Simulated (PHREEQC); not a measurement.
**Hard or scaling water: an equilibrium model**

A solution holds 0.22 mmol/kgw CaSO4, 0.17 mmol/kgw Na2HPO4 and 0.81 mmol/kgw MgSO4, at 83 °C. Closed to the air; pH follows from the charge balance.

The numbers come from PHREEQC with the ion-association model, wateq4f.dat.

**Question.** Give the saturation index SI = log(IAP/K) of Hydroxyapatite (Ca5(PO4)3OH), Brucite (Mg(OH)2), Gypsum (CaSO4:2H2O), Epsomite (MgSO4:7H2O), before anything precipitates. Which could form?

**Answer.** Hydroxyapatite +5.75; Brucite -1.97; Gypsum -2.33; Epsomite -4.80. Supersaturated: Hydroxyapatite. (pH 7.51.)

H3PO4, which wateq4f.dat lacks, is added to it with the constant of phreeqc.dat. Constants without temperature data keep their 25 °C values here.
